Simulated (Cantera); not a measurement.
Adiabatic ignition

An adiabatic, constant-pressure homogeneous reactor starts with C3H8 : O2 : N2 = 1 : 3.85 : 14.5 (molar parts), equivalence ratio 1.3, at 1800 K and 1.40 bar.

Cantera simulation using GRI-Mech 3.0 (53 species, 325 reactions); the numbers are that mechanism's predictions, not measurements. GRI-Mech 3.0 was tuned for natural gas; its chemistry of propane as a main component is partial and can be far from experiment.

```
t (s)     T (K)  x C3H8     x O2  x CH2CO   x H2O2   x C2H4   x C2H6    x CH2
--------  -----  ------  -------  -------  -------  -------  -------  -------
1.00e-6    1770  0.0463    0.197  5.57e-6  7.09e-6  0.00339  5.76e-5  3.84e-6
5.01e-6    1777  0.0180    0.174  0.00139  2.61e-5   0.0271  0.00221  3.69e-5
2.51e-5    2748  <1e-12   0.0129   <1e-12  1.40e-7   <1e-12   <1e-12   <1e-12
0.000126   2895  <1e-12  0.00995   <1e-12  1.93e-7   <1e-12   <1e-12   <1e-12
0.000632   2921  <1e-12  0.00828   <1e-12  1.99e-7   <1e-12   <1e-12   <1e-12
0.00317    2918  <1e-12  0.00796   <1e-12  1.94e-7   <1e-12   <1e-12   <1e-12
0.0159     2918  <1e-12  0.00796   <1e-12  1.94e-7   <1e-12   <1e-12   <1e-12
0.0796     2918  <1e-12  0.00796   <1e-12  1.94e-7   <1e-12   <1e-12   <1e-12
0.399      2918  <1e-12  0.00796   <1e-12  1.94e-7   <1e-12   <1e-12   <1e-12
2.00       2918  <1e-12  0.00796   <1e-12  1.94e-7   <1e-12   <1e-12   <1e-12
```
x: mole fraction; the columns are a selection and need not sum to one.

| Item | Result |
|---|---|
| time of steepest temperature rise | 10.6 µs |
| temperature at 2.00 s | 2918 K |
| equilibrium temperature | 2918 K |
| x(C3H8) at 2.00 s | <1e-12 (gas-phase equilibrium <1e-12) |
| x(O2) at 2.00 s | 0.00796 (gas-phase equilibrium 0.00796) |
| x(CH2CO) at 2.00 s | <1e-12 (gas-phase equilibrium <1e-12) |
